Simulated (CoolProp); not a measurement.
The fluid at 293.15 K and 2.8 MPa is throttled through a valve to 1.2 MPa with no heat exchange. The same conditions are run with several fluids, on thermodynamics alone (safety and materials aside).

The numbers come from the reference Helmholtz-energy equation of state of each fluid (CHF3 (R23): Penoncello 2003; nitrous oxide: Lemmon 2006; C2F6 (R116): Lemmon 2006; ethylene: Smukala 2000; nitrogen: Span 2000) in CoolProp.

```
fluid          temperature change (K)  final density (kg/m³)
-------------  ----------------------  ---------------------
CHF3 (R23)                 (withheld)             (withheld)
nitrous oxide              (withheld)                   25.7
C2F6 (R116)                (withheld)             (withheld)
ethylene                   (withheld)             (withheld)
nitrogen                         -3.4                   14.0
```

Task: Some entries are withheld; supply them.

Result: 
- CHF3 (R23), temperature change (K): -25.8
- CHF3 (R23), final density (kg/m³): 44.5
- nitrous oxide, temperature change (K): -20.8
- C2F6 (R116), temperature change (K): -26.5
- C2F6 (R116), final density (kg/m³): 95.9
- ethylene, temperature change (K): -19.9
- ethylene, final density (kg/m³): 16.4
